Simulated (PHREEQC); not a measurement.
Part of a PHREEQC output (ion-association model, wateq4f.dat) (species under 1e-09 mol/kgw left out):

```
Initial solution 1.

-----------------------------Solution composition------------------------------

	Elements           Molality       Moles

	As(3)             1.320e-04   1.320e-04
	N(-3)             1.300e-03   1.300e-03
	Na                1.320e-04   1.320e-04
	S(-2)             1.300e-03   1.300e-03

----------------------------Description of solution----------------------------

                                       pH  =   8.842      Charge balance
                                       pe  =   4.000
                        Activity of water  =   1.000
                 Ionic strength (mol/kgw)  =   1.159e-03
                       Mass of water (kg)  =   1.000e+00
                 Total alkalinity (eq/kg)  =   1.432e-03
                       Temperature (°C)  =  20.00
                  Electrical balance (eq)  =  -9.722e-14
 Percent error, 100*(Cat-|An|)/(Cat+|An|)  =  -0.00
                               Iterations  =   9
                                  Total H  = 1.110187e+02
                                  Total O  = 5.550635e+01

----------------------------Distribution of species----------------------------

                                               Log       Log       Log    mole V
   Species          Molality    Activity  Molality  Activity     Gamma  cm³/mol

   OH-             4.903e-06   4.719e-06    -5.310    -5.326    -0.017     (0)
   H+              1.491e-09   1.439e-09    -8.826    -8.842    -0.016      0.00
   H2O             5.551e+01   1.000e+00     1.744    -0.000     0.000     18.05
As(3)         1.320e-04
   AsS(OH)(HS)-    1.319e-04   1.270e-04    -3.880    -3.896    -0.016     (0)
   H3AsO3          8.362e-08   8.364e-08    -7.078    -7.078     0.000     (0)
   H2AsO3-         3.537e-08   3.406e-08    -7.451    -7.468    -0.016     (0)
N(-3)         1.300e-03
   NH4+            1.027e-03   9.884e-04    -2.989    -3.005    -0.016     (0)
   NH3             2.733e-04   2.733e-04    -3.563    -3.563     0.000     (0)
Na            1.320e-04
   Na+             1.320e-04   1.271e-04    -3.879    -3.896    -0.016     (0)
S(-2)         1.300e-03
   HS-             1.022e-03   9.835e-04    -2.991    -3.007    -0.017     (0)
   AsS(OH)(HS)-    1.319e-04   1.270e-04    -3.880    -3.896    -0.016     (0)
   H2S             1.447e-05   1.448e-05    -4.839    -4.839     0.000     (0)
   S-2             6.773e-08   5.829e-08    -7.169    -7.234    -0.065     (0)

------------------------------Saturation indices-------------------------------

  Phase               SI** log IAP   log K(293 K,   1 atm)

  Arsenolite      -12.69    -14.16   -1.47  As2O3
  As2S3(am)        -4.07    -49.70  -45.63  As2S3
  As_native       -32.73    -45.60  -12.88  As
  Claudetite      -12.73    -14.16   -1.42  As2O3
  H2(g)           -25.68    -28.81   -3.13  H2
  H2O(g)           -1.64     -0.00    1.64  H2O
  H2S(g)           -3.90     -4.84   -0.94  H2S
  NH3(g)           -5.44     -3.56    1.87  NH3
  O2(g)           -33.54    -36.40   -2.85  O2
  Orpiment         -2.62    -49.70  -47.09  As2S3
  Realgar         -11.44    -31.77  -20.33  AsS
  Sulfur           15.89      0.77  -15.12  S

**For a gas, SI = log10(fugacity). Fugacity = pressure * phi / 1 atm.
  For ideal gases, phi = 1.
```

Problem. What share of the N does its main species hold, and what mean charge does dissolved N carry?

Solution. NH4+ holds 79 % of the N; over all its species the charge per N is 0.79.

Precipitation was switched off in this run. The polysulfide entries of wateq4f.dat were taken out for this run. Rows of some solids may be left out of the saturation table. The pe isn't typed and stays at its default of 4, so the indices of metals, sulfur and redox gases mean little.
